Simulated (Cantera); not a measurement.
Thermodynamics of thermal oxidation and active oxidation of silicon, feed Si + CO2 + H2

Charge: 1 mol Si, 0.078 mol CO2, a varied amount of H2, at 0.120 bar.

Method: chemical equilibrium by Gibbs-energy minimisation in Cantera with the NASA 1993 tables (ideal gas, pure condensed phases). Candidate condensed phases: C, C6H6, C7H8, C8H18, H2O, Si, SiC, SiO2; 123 gas species. Mutual solubility and eutectic melting of coexisting phases are not modelled. The tables hold silica as quartz up to 1696 K and as liquid above; real silica turns to tridymite and cristobalite and melts near 1996 K. Rates play no part.

Problem. Map the stable condensed phases over T = 1498, 1523, 1548, 1573, 1598, 1623, 1648, 1673, 1698, 1723 K and n(H2) in mol = 2.4, 3.5, 4.6, 5.7, 6.8, 7.9, 9, 10, 11, 12, 13, 14, 16.

Solution. 
```
T in K \ n(H2) in mol
         2.4 3.5 4.6 5.7 6.8 7.9   9  10  11  12  13  14  16
   1723    A   A   A   A   A   A   A   A   A   A   A   A   A
   1698    A   A   A   A   A   A   A   A   A   A   A   A   A
   1673    A   A   A   A   A   A   A   A   A   A   A   A   A
   1648    B   A   A   A   A   A   A   A   A   A   A   A   A
   1623    B   B   A   A   A   A   A   A   A   A   A   A   A
   1598    B   B   B   B   A   A   A   A   A   A   A   A   A
   1573    B   B   B   B   B   B   B   A   A   A   A   A   A
   1548    B   B   B   B   B   B   B   B   B   B   B   B   A
   1523    B   B   B   B   B   B   B   B   B   B   B   B   B
   1498    B   B   B   B   B   B   B   B   B   B   B   B   B
```
A: Si + SiC; B: Si + SiC + SiO2.
